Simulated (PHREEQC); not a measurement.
PHREEQC input (ion-association model, wateq4f.dat):

```
SOLUTION 1
  temp 65
  units mol/kgw
  pH 7 charge
  S(6) 0.0347
  Cu(2) 0.033
  F 0.0158
  Na 0.0192
END
```

Output:

```
Initial solution 1.

-----------------------------Solution composition------------------------------

	Elements           Molality       Moles

	Cu(2)             3.300e-02   3.300e-02
	F                 1.580e-02   1.580e-02
	Na                1.920e-02   1.920e-02
	S(6)              3.470e-02   3.470e-02

----------------------------Description of solution----------------------------

                                       pH  =   4.664      Charge balance
                                       pe  =   4.000
                        Activity of water  =   0.999
                 Ionic strength (mol/kgw)  =   9.518e-02
                       Mass of water (kg)  =   1.000e+00
                 Total alkalinity (eq/kg)  =   8.696e-12
                       Temperature (°C)  =  65.00
                  Electrical balance (eq)  =  -5.196e-10
 Percent error, 100*(Cat-|An|)/(Cat+|An|)  =  -0.00
                               Iterations  =   7
                                  Total H  = 1.110140e+02
                                  Total O  = 5.564580e+01

----------------------------Distribution of species----------------------------

                                               Log       Log       Log    mole V
   Species          Molality    Activity  Molality  Activity     Gamma  cm³/mol

   H+              2.653e-05   2.166e-05    -4.576    -4.664    -0.088      0.00
   OH-             7.400e-09   5.550e-09    -8.131    -8.256    -0.125     (0)
   H2O             5.551e+01   9.985e-01     1.744    -0.001     0.000     18.37
Cu(2)         3.300e-02
   Cu+2            1.748e-02   6.643e-03    -1.757    -2.178    -0.420     (0)
   CuSO4           1.263e-02   1.291e-02    -1.898    -1.889     0.010     (0)
   CuF+            2.100e-03   1.614e-03    -2.678    -2.792    -0.114     (0)
   Cu2(OH)2+2      3.904e-04   1.362e-04    -3.408    -3.866    -0.457     (0)
   CuOH+           4.042e-06   3.063e-06    -5.393    -5.514    -0.120     (0)
   Cu(OH)2         2.887e-07   2.951e-07    -6.540    -6.530     0.010     (0)
   Cu(OH)3-        1.067e-15   8.199e-16   -14.972   -15.086    -0.114     (0)
   Cu(OH)4-2       2.163e-23   7.543e-24   -22.665   -23.122    -0.457     (0)
F             1.580e-02
   F-              1.288e-02   9.660e-03    -1.890    -2.015    -0.125     (0)
   CuF+            2.100e-03   1.614e-03    -2.678    -2.792    -0.114     (0)
   HF              6.647e-04   6.794e-04    -3.177    -3.168     0.010     (0)
   NaF             7.657e-05   7.827e-05    -4.116    -4.106     0.010     (0)
   HF2-            3.846e-05   2.884e-05    -4.415    -4.540    -0.125     (0)
   H2F2            2.509e-07   2.565e-07    -6.600    -6.591     0.010     (0)
H(0)          4.572e-21
   H2              2.286e-21   2.337e-21   -20.641   -20.631     0.010     (0)
Na            1.920e-02
   Na+             1.828e-02   1.408e-02    -1.738    -1.851    -0.113     (0)
   NaSO4-          8.470e-04   6.586e-04    -3.072    -3.181    -0.109     (0)
   NaF             7.657e-05   7.827e-05    -4.116    -4.106     0.010     (0)
O(0)          3.589e-40
   O2              1.794e-40   1.834e-40   -39.746   -39.737     0.010     (0)
S(6)          3.470e-02
   SO4-2           2.116e-02   7.463e-03    -1.674    -2.127    -0.453     (0)
   CuSO4           1.263e-02   1.291e-02    -1.898    -1.889     0.010     (0)
   NaSO4-          8.470e-04   6.586e-04    -3.072    -3.181    -0.109     (0)
   HSO4-           5.533e-05   4.234e-05    -4.257    -4.373    -0.116     (0)

------------------------------Saturation indices-------------------------------

  Phase               SI** log IAP   log K(338 K,   1 atm)

  Antlerite         1.71     10.00    8.29  Cu3(OH)4SO4
  Brochantite       1.81     17.15   15.34  Cu4(OH)6SO4
  Chalcanthite     -1.79     -4.31   -2.52  CuSO4:5H2O
  Cu(OH)2          -0.17      7.15    7.32  Cu(OH)2
  CuF2             -4.43     -6.21   -1.77  CuF2
  CuF2:2H2O        -1.34     -6.21   -4.87  CuF2:2H2O
  CuOCuSO4         -5.60      2.85    8.45  CuO:CuSO4
  CuSO4            -5.74     -4.30    1.44  CuSO4
  H2(g)           -17.33    -20.63   -3.30  H2
  H2O(g)           -0.60     -0.00    0.60  H2O
  Langite           3.79     17.14   13.36  Cu4(OH)6SO4:H2O
  Mirabilite       -6.37     -5.84    0.53  Na2SO4:10H2O
  O2(g)           -36.66    -39.74   -3.08  O2
  Tenorite          0.85      7.15    6.30  CuO
  Thenardite       -5.60     -5.83   -0.23  Na2SO4

**For a gas, SI = log10(fugacity). Fugacity = pressure * phi / 1 atm.
  For ideal gases, phi = 1.
```

This is a speciation only: nothing precipitates in the calculation. Saturation is exceeded, for instance for Tenorite (slow to form); the values hold only as long as no solid forms. Complexes and solids missing from the database can't appear. At this temperature some constants are extrapolated from 25 °C, and those without enthalpy data are left unchanged. Rows of some solids may be left out of the saturation table. The pe isn't typed and stays at its default of 4, so the indices of metals, sulfur and redox gases mean little. Solids whose constants lack an enthalpy keep their 25 °C log K in the table.
